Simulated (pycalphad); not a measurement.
# Effect of Si content in Ti-Si

Source of the numbers: pycalphad with the COST 507 light-alloy database (1999); pressure 1 atm. These are 1990s assessments: newer ones move some temperatures and phases. Phase fractions are per mole of atoms. Kinetics are ignored, which matters at the lower temperatures.

```csv
alloy,liquidus (°C),first solid,solidus (°C),phases at 577 °C
Ti-5.188Si (wt.%),1498,BCC_A2,1340,"HCP_A3 0.67, SITI3 0.33"
Ti-16.78Si (wt.%),1889,SI3TI5,1340,"SITI3 0.95, SI3TI5 0.05"
Ti-23.29Si (wt.%),2099,SI3TI5,1340,"SI3TI5 0.74, SITI3 0.26"
Ti-38.06Si (wt.%),(withheld),(withheld),(withheld),(withheld)
```

**Question.** Some entries are withheld; supply them.

**Answer.** 
- Ti-38.06Si (wt.%), liquidus (°C): 1883
- Ti-38.06Si (wt.%), first solid: SI4TI5
- Ti-38.06Si (wt.%), solidus (°C): 1474
- Ti-38.06Si (wt.%), phases at 577 °C: SITI 0.93, SI2TI 0.07

Database names, with the compositions (at.%) that they take in these runs: SI3TI5: Ti 63 Si 36; SITI3: Ti 75 Si 25; SI4TI5: Ti 56 Si 44; SITI: Ti 50 Si 50; SI2TI: Si 67 Ti 33. BCC_A2 is bcc; HCP_A3 is hcp.
